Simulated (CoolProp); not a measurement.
Saturation properties of CF3OCH3 (HFE-143m) (Tc = 377.9 K, pc = 36.45 bar, ω = 0.289).

The numbers come from the reference Helmholtz-energy equation of state, Akasaka 2012 in CoolProp.

```json
[
 {"T (K)": "257.5", "p (bar)": "1.416", "liquid density (kg/m³)": "1215", "vapour density (kg/m³)": "7.053", "enthalpy of vaporisation (kJ/kg)": "209.0", "liquid cp (kJ/(kg K))": "1.359"},
 {"T (K)": "264.6", "p (bar)": "1.873", "liquid density (kg/m³)": "1195", "vapour density (kg/m³)": "9.204", "enthalpy of vaporisation (kJ/kg)": "204.1", "liquid cp (kJ/(kg K))": "1.375"},
 {"T (K)": "271.7", "p (bar)": "2.437", "liquid density (kg/m³)": "1174", "vapour density (kg/m³)": "11.84", "enthalpy of vaporisation (kJ/kg)": "199.0", "liquid cp (kJ/(kg K))": "1.392"},
 {"T (K)": "278.8", "p (bar)": "3.123", "liquid density (kg/m³)": "1153", "vapour density (kg/m³)": "15.05", "enthalpy of vaporisation (kJ/kg)": "193.7", "liquid cp (kJ/(kg K))": "1.411"},
 {"T (K)": "285.9", "p (bar)": "3.947", "liquid density (kg/m³)": "1131", "vapour density (kg/m³)": "18.91", "enthalpy of vaporisation (kJ/kg)": "188.2", "liquid cp (kJ/(kg K))": "1.432"},
 {"T (K)": "293", "p (bar)": "4.926", "liquid density (kg/m³)": "1109", "vapour density (kg/m³)": "23.54", "enthalpy of vaporisation (kJ/kg)": "182.3", "liquid cp (kJ/(kg K))": "1.455"},
 {"T (K)": "300.1", "p (bar)": "6.078", "liquid density (kg/m³)": "1085", "vapour density (kg/m³)": "29.06", "enthalpy of vaporisation (kJ/kg)": "176.2", "liquid cp (kJ/(kg K))": "1.482"},
 {"T (K)": "307.2", "p (bar)": "7.421", "liquid density (kg/m³)": "1061", "vapour density (kg/m³)": "35.63", "enthalpy of vaporisation (kJ/kg)": "169.6", "liquid cp (kJ/(kg K))": "1.513"},
 {"T (K)": "314.3", "p (bar)": "8.975", "liquid density (kg/m³)": "1035", "vapour density (kg/m³)": "43.43", "enthalpy of vaporisation (kJ/kg)": "162.7", "liquid cp (kJ/(kg K))": "1.549"},
 {"T (K)": "321.4", "p (bar)": "10.76", "liquid density (kg/m³)": "1007", "vapour density (kg/m³)": "52.72", "enthalpy of vaporisation (kJ/kg)": "155.2", "liquid cp (kJ/(kg K))": "1.592"},
 {"T (K)": "328.5", "p (bar)": "12.80", "liquid density (kg/m³)": "978.1", "vapour density (kg/m³)": "63.82", "enthalpy of vaporisation (kJ/kg)": "147.1", "liquid cp (kJ/(kg K))": "1.645"}
]
```

It boils at 249.6 K under 1 atm.
